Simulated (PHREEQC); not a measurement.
Solution (25 °C): 0.21 mol/kgw KH2PO4, 0.0012 mol/kgw NaOH and 0.05 mol/kgw ZnSO4. Closed to the air; pH follows from the charge balance.

The numbers come from PHREEQC with the ion-association model, wateq4f.dat.

**Question.** Give the saturation index SI = log(IAP/K) of Zincite(c) (ZnO), Zn(OH)2-e (Zn(OH)2), Goslarite (ZnSO4:7H2O), before anything precipitates. Which could form?

**Answer.** Zincite(c) -3.90; Zn(OH)2-e -4.26; Goslarite -2.30. All of them are undersaturated. (pH 4.63.)

H3PO4, which wateq4f.dat lacks, is added to it with the constant of phreeqc.dat. The database has no phosphate complexes of Zn.
